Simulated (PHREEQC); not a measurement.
Part of a PHREEQC output (ion-association model, phreeqc.dat) (species under 1e-09 mol/kgw left out):

```
Initial solution 1.

-----------------------------Solution composition------------------------------

	Elements           Molality       Moles

	Al                1.459e-03   1.459e-03
	Ca                1.752e-03   1.752e-03
	Cl                5.567e-04   5.567e-04
	Fe(3)             1.031e-05   1.031e-05
	K                 7.123e-03   7.123e-03
	Mg                1.389e-03   1.389e-03
	Na                3.695e-03   3.695e-03  Charge balance
	S(6)              1.345e-02   1.345e-02
	Zn                9.149e-06   9.149e-06

----------------------------Description of solution----------------------------

                                       pH  =   2.440
                                       pe  =  12.200
    Specific Conductance (µS/cm,  20°C)  = 3025
                        Density (g/cm³)  =   0.99980
                               Volume (L)  =   1.00203
                        Activity of water  =   0.999
                 Ionic strength (mol/kgw)  =   3.259e-02
                       Mass of water (kg)  =   1.000e+00
                 Total alkalinity (eq/kg)  =  -5.957e-03
                       Temperature (°C)  =  20.00
                  Electrical balance (eq)  =   3.924e-18
 Percent error, 100*(Cat-|An|)/(Cat+|An|)  =   0.00
                               Iterations  =  11
                                  Total H  = 1.110184e+02
                                  Total O  = 5.556003e+01

----------------------------Distribution of species----------------------------

                                               Log       Log       Log    mole V
   Species          Molality    Activity  Molality  Activity     Gamma  cm³/mol

   H+              4.165e-03   3.631e-03    -2.380    -2.440    -0.060      0.00
   H2O             5.551e+01   9.995e-01     1.744    -0.000     0.000     18.05
Al            1.459e-03
   AlSO4+          1.077e-03   9.120e-04    -2.968    -3.040    -0.072     (0)
   Al+3            2.258e-04   6.567e-05    -3.646    -4.183    -0.536    -41.21
   Al(SO4)2-       1.560e-04   1.321e-04    -3.807    -3.879    -0.072     (0)
   AlHSO4+2        5.490e-07   2.818e-07    -6.260    -6.550    -0.290     (0)
   AlOH+2          2.445e-07   1.293e-07    -6.612    -6.889    -0.277    -27.19
Ca            1.752e-03
   Ca+2            1.223e-03   6.470e-04    -2.913    -3.189    -0.276    -17.80
   CaSO4           5.156e-04   5.195e-04    -3.288    -3.284     0.003      7.30
   CaHSO4+         1.367e-05   1.157e-05    -4.864    -4.936    -0.072     (0)
Cl            5.567e-04
   Cl-             5.567e-04   4.688e-04    -3.254    -3.329    -0.075     18.04
   ZnCl+           3.590e-09   3.029e-09    -8.445    -8.519    -0.074    -19.19
   FeCl+2          3.577e-09   1.869e-09    -8.446    -8.728    -0.282     (0)
Fe(3)         1.031e-05
   FeSO4+          8.386e-06   7.130e-06    -5.076    -5.147    -0.070     (0)
   Fe(SO4)2-       8.474e-07   7.172e-07    -6.072    -6.144    -0.072     (0)
   Fe+3            5.333e-07   1.551e-07    -6.273    -6.809    -0.536     (0)
   FeOH+2          3.911e-07   2.044e-07    -6.408    -6.690    -0.282     (0)
   FeHSO4+2        1.358e-07   6.972e-08    -6.867    -7.157    -0.290     (0)
   Fe(OH)2+        1.802e-08   1.536e-08    -7.744    -7.814    -0.069     (0)
   FeCl+2          3.577e-09   1.869e-09    -8.446    -8.728    -0.282     (0)
K             7.123e-03
   K+              6.917e-03   5.818e-03    -2.160    -2.235    -0.075      8.96
   KSO4-           2.058e-04   1.755e-04    -3.687    -3.756    -0.069     34.10
Mg            1.389e-03
   Mg+2            9.165e-04   4.932e-04    -3.038    -3.307    -0.269    -21.24
   MgSO4           4.722e-04   4.758e-04    -3.326    -3.323     0.003      5.63
Na            3.695e-03
   Na+             3.613e-03   3.069e-03    -2.442    -2.513    -0.071     -1.55
   NaSO4-          8.193e-05   6.986e-05    -4.087    -4.156    -0.069     15.16
S(6)          1.345e-02
   SO4-2           9.003e-03   4.691e-03    -2.046    -2.329    -0.283     14.33
   HSO4-           1.758e-03   1.488e-03    -2.755    -2.827    -0.072     40.04
   AlSO4+          1.077e-03   9.120e-04    -2.968    -3.040    -0.072     (0)
   CaSO4           5.156e-04   5.195e-04    -3.288    -3.284     0.003      7.30
   MgSO4           4.722e-04   4.758e-04    -3.326    -3.323     0.003      5.63
   KSO4-           2.058e-04   1.755e-04    -3.687    -3.756    -0.069     34.10
   Al(SO4)2-       1.560e-04   1.321e-04    -3.807    -3.879    -0.072     (0)
   NaSO4-          8.193e-05   6.986e-05    -4.087    -4.156    -0.069     15.16
   CaHSO4+         1.367e-05   1.157e-05    -4.864    -4.936    -0.072     (0)
   FeSO4+          8.386e-06   7.130e-06    -5.076    -5.147    -0.070     (0)
   ZnSO4           3.152e-06   3.176e-06    -5.501    -5.498     0.003     22.58
   Fe(SO4)2-       8.474e-07   7.172e-07    -6.072    -6.144    -0.072     (0)
   AlHSO4+2        5.490e-07   2.818e-07    -6.260    -6.550    -0.290     (0)
   Zn(SO4)2-2      2.453e-07   1.259e-07    -6.610    -6.900    -0.290    -16.85
   FeHSO4+2        1.358e-07   6.972e-08    -6.867    -7.157    -0.290     (0)
Zn            9.149e-06
   Zn+2            5.748e-06   3.004e-06    -5.240    -5.522    -0.282    -24.62
   ZnSO4           3.152e-06   3.176e-06    -5.501    -5.498     0.003     22.58
   Zn(SO4)2-2      2.453e-07   1.259e-07    -6.610    -6.900    -0.290    -16.85
   ZnCl+           3.590e-09   3.029e-09    -8.445    -8.519    -0.074    -19.19

------------------------------Saturation indices-------------------------------

  Phase               SI** log IAP   log K(293 K,   1 atm)

  Al(OH)3(a)       -7.99      3.14   11.13  Al(OH)3
  Alunite          -4.03     -4.80   -0.77  KAl3(SO4)2(OH)6
  Fe(OH)3(a)       -4.38      0.51    4.89  Fe(OH)3
  Gibbsite         -5.26      3.14    8.40  Al(OH)3
  Goethite          1.33      0.51   -0.82  FeOOH
  Gypsum           -0.94     -5.52   -4.58  CaSO4:2H2O
  H2(g)           -29.32    -32.41   -3.09  H2
  H2O(g)           -1.63     -0.00    1.63  H2O
  Halite           -7.41     -5.84    1.57  NaCl
  Hematite          4.64      1.02   -3.62  Fe2O3
  Jarosite-K       -3.86    -12.68   -8.82  KFe3(SO4)2(OH)6
  O2(g)           -26.35    -29.21   -2.85  O2
  Sylvite          -6.44     -5.56    0.87  KCl
  Zn(OH)2(e)      -12.14     -0.64   11.50  Zn(OH)2

**For a gas, SI = log10(fugacity). Fugacity = pressure * phi / 1 atm.
  For ideal gases, phi = 1.
```

What share of the Ca does its main species hold, and what mean charge does dissolved Ca carry?

Ca+2 holds 70 % of the Ca; over all its species the charge per Ca is 1.40.

No solid was allowed to form. Examples of supersaturated solids here: Hematite (slow to form), Goethite (slow to form). Others may be too. Species that the database lacks are ignored. Rows of some solids may be left out of the saturation table. The printed conductance leaves out ions that have no diffusion coefficient in the database.
